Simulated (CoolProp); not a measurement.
CF3OCH3 (HFE-143m) along the isotherm 420 K: Z from the reference equation and from simpler models built on Tc = 377.9 K, pc = 36.45 bar, ω = 0.289; each cubic takes its own stable root.

Model: reference Helmholtz-energy equation of state, Akasaka 2012, in CoolProp.

```csv
p (bar),phase,reference
4.5,gas,0.9683
9,gas,0.9356
13.5,gas,0.9018
18,gas,0.8668
22.5,gas,0.8304
27,gas,0.7925
31.5,gas,0.7530
36,gas,0.7116
40.5,supercritical,0.6683
45,supercritical,0.6231
49.5,supercritical,0.5767
54,supercritical,0.5307
58.5,supercritical,0.4884
63,supercritical,0.4539
67.5,supercritical,0.4295
72,supercritical,0.4147
```

Q: How far does each simpler model (Soave-Redlich-Kwong, Peng-Robinson) lie from the reference over these 16 states: mean and median of the absolute difference, and the worst?

A: 
- Soave-Redlich-Kwong: mean 7.0 %, median 4.2 %, worst +21.0 % at 420 K and 72 bar
- Peng-Robinson: mean 3.2 %, median 0.6 %, worst +12.9 % at 420 K and 72 bar
